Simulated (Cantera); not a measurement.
A perfectly stirred reactor is fed with 0.347 % C2H4, 0.634 % O2, 99.0 % N2, equivalence ratio 1.6, at 488 Torr; it is held at 1198 K, and followed from long to short residence time.

Detailed kinetics in Cantera: GRI-Mech 3.0 (53 species, 325 reactions). GRI-Mech 3.0 was tuned for natural gas; its chemistry of ethylene as a main component is partial and can be far from experiment.

x: mole fraction; the columns are a selection and need not sum to one.

```tsv
τ (s)	x C2H4	x O2	x CH3	x O	x NO
18	5.40e-5	0.000123	1.47e-6	5.76e-9	1.08e-8
5.5	8.18e-5	0.000203	2.44e-6	1.83e-8	2.44e-8
1.7	…	…	…	…	…
0.54	0.000192	0.000583	6.68e-6	1.56e-7	7.07e-8
0.17	0.000306	0.00101	1.11e-5	3.80e-7	7.77e-8
0.053	…	…	…	…	…
0.017	0.000894	0.00269	2.72e-5	1.24e-6	3.89e-8
0.0052	0.00146	0.00380	3.77e-5	1.92e-6	2.35e-8
0.0016	0.00212	0.00483	4.61e-5	2.83e-6	1.32e-8
0.00051	0.00276	0.00564	4.70e-5	3.58e-6	5.16e-9
```

Fill in the missing entries.


- 1.7, x C2H4: 0.000125
- 1.7, x O2: 0.000342
- 1.7, x CH3: 4.04e-6
- 1.7, x O: 5.58e-8
- 1.7, x NO: 4.70e-8
- 0.053, x C2H4: 0.000521
- 0.053, x O2: 0.00173
- 0.053, x CH3: 1.80e-5
- 0.053, x O: 7.59e-7
- 0.053, x NO: 6.07e-8
